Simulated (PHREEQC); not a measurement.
PHREEQC input (ion-association model, phreeqc.dat):

```
SOLUTION 1
  temp 45
  units mol/kgw
  pH 7 charge
  Cl 0.328
  Cd 0.079
  B 0.0074
END
```

Output (species under 1e-12 mol/kgw left out):

```
Initial solution 1.

-----------------------------Solution composition------------------------------

	Elements           Molality       Moles

	B                 7.400e-03   7.400e-03
	Cd                7.900e-02   7.900e-02
	Cl                3.280e-01   3.280e-01

----------------------------Description of solution----------------------------

                                       pH  =   0.875      Charge balance
                                       pe  =   4.000
    Specific Conductance (µS/cm,  45°C)  = 88768
                        Density (g/cm³)  =   1.00543
                               Volume (L)  =   1.01563
                        Activity of water  =   0.992
                 Ionic strength (mol/kgw)  =   2.373e-01
                       Mass of water (kg)  =   1.000e+00
                 Total alkalinity (eq/kg)  =  -1.700e-01
                       Temperature (°C)  =  45.00
                  Electrical balance (eq)  =  -1.764e-16
 Percent error, 100*(Cat-|An|)/(Cat+|An|)  =  -0.00
                               Iterations  =  15
                                  Total H  = 1.112046e+02
                                  Total O  = 5.552842e+01

----------------------------Distribution of species----------------------------

                                               Log       Log       Log    mole V
   Species          Molality    Activity  Molality  Activity     Gamma  cm³/mol

   H+              1.700e-01   1.335e-01    -0.770    -0.875    -0.105      0.00
   H2O             5.551e+01   9.918e-01     1.744    -0.004     0.000     18.19
B             7.400e-03
   H3BO3           7.400e-03   7.816e-03    -2.131    -2.107     0.024     40.43
   H2BO3-          6.483e-11   4.744e-11   -10.188   -10.324    -0.136     (0)
Cd            7.900e-02
   CdCl+           4.547e-02   3.327e-02    -1.342    -1.478    -0.136     12.47
   CdCl2           2.206e-02   2.330e-02    -1.656    -1.633     0.024     23.14
   Cd+2            7.282e-03   2.087e-03    -2.138    -2.680    -0.543    -17.15
   CdCl3-          4.179e-03   3.058e-03    -2.379    -2.515    -0.136     58.74
   CdOHCl          1.442e-10   1.523e-10    -9.841    -9.817     0.024     (0)
   CdOH+           7.077e-12   5.178e-12   -11.150   -11.286    -0.136     (0)
Cl            3.280e-01
   Cl-             2.259e-01   1.568e-01    -0.646    -0.805    -0.158     18.77
   CdCl+           4.547e-02   3.327e-02    -1.342    -1.478    -0.136     12.47
   CdCl2           2.206e-02   2.330e-02    -1.656    -1.633     0.024     23.14
   CdCl3-          4.179e-03   3.058e-03    -2.379    -2.515    -0.136     58.74
   CdOHCl          1.442e-10   1.523e-10    -9.841    -9.817     0.024     (0)

------------------------------Saturation indices-------------------------------

  Phase               SI** log IAP   log K(318 K,   1 atm)

  Cd(OH)2         -14.59     -0.94   13.65  Cd(OH)2
  H2(g)            -9.85    -12.98   -3.13  H2
  H2O(g)           -1.03     -0.00    1.03  H2O
  O2(g)           -57.37    -60.38   -3.01  O2

**For a gas, SI = log10(fugacity). Fugacity = pressure * phi / 1 atm.
  For ideal gases, phi = 1.
```

Precipitation was switched off in this run. Species that the database lacks are ignored. At this temperature some constants are extrapolated from 25 °C, and those without enthalpy data are left unchanged. Rows of some solids may be left out of the saturation table. The pe isn't typed and stays at its default of 4, so the indices of metals, sulfur and redox gases mean little. The printed conductance leaves out ions that have no diffusion coefficient in the database. Solids whose constants lack an enthalpy keep their 25 °C log K in the table.
